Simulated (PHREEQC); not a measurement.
Solution A (0.0042 mol FeCl3, 0.0051 mol Na2SeO4, 5.4e-05 mol HCl and 0.0014 mol NaCl per kg of water) is mixed with solution B (14 mmol/kgw H3AsO4, 45 mmol/kgw NaHCO3 and 5.5 mmol/kgw NaCl) at 25 °C; shares are by mass of water, 1 kg in all. O2 is buffered at 0.21 atm. No CO2 enters from the air. Names ending in (a), (am) or -a are amorphous solids. Only these solids could form: Fe(OH)3(a), Scorodite, Halite, Nahcolite, Natron.

The series has 11 steps of share of solution B, from 0 to 1.

Equilibrium calculation in PHREEQC: ion-association model, wateq4f.dat.

Which solids form, in which order, and at which step of the series does each first stand?

Fe(OH)3(a) from share of solution B = 0.1 (pH 2.92), last present at share of solution B = 0.9; Scorodite from share of solution B = 0.1 (pH 2.92), last present at share of solution B = 0.2.

Between which two steps does the pH jump most, and from what to what?

Between share of solution B = 0.2 and 0.3: from 3.19 to 4.81.

Species that the database lacks are ignored. The database's scorodite may be far more soluble than the real mineral, and it has no iron arsenate complexes; the constant wasn't checked at its source.
